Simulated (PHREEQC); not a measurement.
Part of a PHREEQC output (ion-association model, wateq4f.dat) (species under 1e-09 mol/kgw left out):

```
Initial solution 1.

-----------------------------Solution composition------------------------------

	Elements           Molality       Moles

	Cl                3.400e-05   3.400e-05
	F                 3.053e-01   3.053e-01
	N(-3)             9.600e-02   9.600e-02
	Si                4.800e-02   4.800e-02
	Tma               2.900e-04   2.900e-04

----------------------------Description of solution----------------------------

                                       pH  =   2.518      Charge balance
                                       pe  =   4.000
                        Activity of water  =   0.997
                 Ionic strength (mol/kgw)  =   1.480e-01
                       Mass of water (kg)  =   1.000e+00
                 Total alkalinity (eq/kg)  =  -2.090e-01
                       Temperature (°C)  =  25.00
                  Electrical balance (eq)  =  -2.271e-12
 Percent error, 100*(Cat-|An|)/(Cat+|An|)  =  -0.00
                               Iterations  =  13
                                  Total H  = 1.114135e+02
                                  Total O  = 5.550622e+01

----------------------------Distribution of species----------------------------

                                               Log       Log       Log    mole V
   Species          Molality    Activity  Molality  Activity     Gamma  cm³/mol

   H+              3.750e-03   3.035e-03    -2.426    -2.518    -0.092      0.00
   H2O             5.551e+01   9.972e-01     1.744    -0.001     0.000     18.07
Cl            3.400e-05
   Cl-             3.400e-05   2.498e-05    -4.469    -4.602    -0.134     (0)
F             3.053e-01
   SiF6-2          4.800e-02   1.586e-02    -1.319    -1.800    -0.481     (0)
   HF              1.229e-02   1.271e-02    -1.911    -1.896     0.015     (0)
   F-              3.820e-03   2.792e-03    -2.418    -2.554    -0.136     (0)
   H2F2            4.069e-04   4.211e-04    -3.390    -3.376     0.015     (0)
   HF2-            1.863e-04   1.362e-04    -3.730    -3.866    -0.136     (0)
N(-3)         9.600e-02
   NH4+            9.600e-02   7.298e-02    -1.018    -1.137    -0.119     (0)
   NH3             1.370e-08   1.370e-08    -7.863    -7.863     0.000     (0)
Si            4.800e-02
   SiF6-2          4.800e-02   1.586e-02    -1.319    -1.800    -0.481     (0)
   H4SiO4          2.488e-07   2.575e-07    -6.604    -6.589     0.015     (0)
Tma           2.900e-04
   Tma+            2.900e-04   2.148e-04    -3.538    -3.668    -0.130     (0)

------------------------------Saturation indices-------------------------------

  Phase               SI** log IAP   log K(298 K,   1 atm)

  Chalcedony       -3.04     -6.59   -3.55  SiO2
  Cristobalite     -3.00     -6.59   -3.59  SiO2
  H2(g)           -13.04    -16.19   -3.15  H2
  H2O(g)           -1.51     -0.00    1.51  H2O
  NH3(g)           -9.63     -7.86    1.77  NH3
  O2(g)           -57.12    -60.01   -2.89  O2
  Quartz           -2.61     -6.59   -3.98  SiO2
  Silicagel        -3.57     -6.59   -3.02  SiO2
  SiO2(a)          -3.88     -6.59   -2.71  SiO2

**For a gas, SI = log10(fugacity). Fugacity = pressure * phi / 1 atm.
  For ideal gases, phi = 1.
```

### Question
What share of the F does its main species hold, and what mean charge does dissolved F carry?

### Answer
SiF6-2 holds 94 % of the F; over all its species the charge per F is -0.33.

This is a speciation only: nothing precipitates in the calculation. (CH3)4N+ isn't in the database: it is added as a free cation with an ion size of 4 Å. SiF6-2 is the database's only silicon fluoride. Rows of some solids may be left out of the saturation table. The pe isn't typed and stays at its default of 4, so the indices of metals, sulfur and redox gases mean little.
